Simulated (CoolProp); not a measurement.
The fluid at 289.41 K and 0.0644 MPa flows at 2.2 m/s in a round tube of 25 mm bore and 15 µm roughness, fully developed (64/Re and Nu = 3.66 if laminar; Colebrook and Gnielinski if turbulent). The same conditions are run with several fluids, on thermodynamics alone (safety and materials aside).

The numbers come from the reference Helmholtz-energy equation of state of each fluid (R11: Jacobsen 1992; R125: Lemmon 2005; CHF3 (R23): Penoncello 2003; R507A: Lemmon 2003; R410A: Lemmon 2003) in CoolProp. Blends and air are pseudo-pure fits.

| fluid | Reynolds number | Darcy friction factor | pressure drop (Pa/m) | heat-transfer coefficient (W/(m² K)) | mass flow (kg/h) |
|---|---|---|---|---|---|
| R11 | 21000 | 0.0269 | 9.81 | 18.3 | 14.7 |
| R125 | 14200 | 0.0293 | 9.20 | ___ | 12.6 |
| CHF3 (R23) | 7150 | 0.0346 | 6.31 | 12.6 | 7.32 |
| R507A | 12500 | 0.0302 | 7.82 | ___ | 10.4 |
| R410A | 8650 | 0.0330 | 6.26 | 14.3 | ___ |

### Question
Some entries are withheld; supply them.

### Answer

- R125, heat-transfer coefficient (W/(m² K)): 22.1
- R507A, heat-transfer coefficient (W/(m² K)): 19.7
- R410A, mass flow (kg/h): 7.62

Transport values come from each fluid's own correlations; those of R11 are estimates that may be off by 10 % or more.
